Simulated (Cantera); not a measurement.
An isothermal, constant-pressure homogeneous reactor starts with 1.32 % C2H4, 4.34 % O2, 94.3 % N2, at 1075 K and 5550 Torr.

Computed with Cantera and GRI-Mech 3.0 (53 species, 325 reactions). GRI-Mech 3.0 was tuned for natural gas; its chemistry of ethylene as a main component is partial and can be far from experiment. The temperature is held fixed by assumption; the heat of reaction is taken as removed at once.

One state of this run: x C2H4 = 0.00149; x O2 = 0.0195; x CO2 = 0.00371; x N2O = 1.59e-8; x CH2 = 2.25e-9. x: mole fraction; the columns are a selection and need not sum to one.

**Question.** Which value of t (s) does it belong to?
A. 0.0600
B. 4.65e-5
C. 0.00278
D. 0.167

**Answer.** A, 0.0600
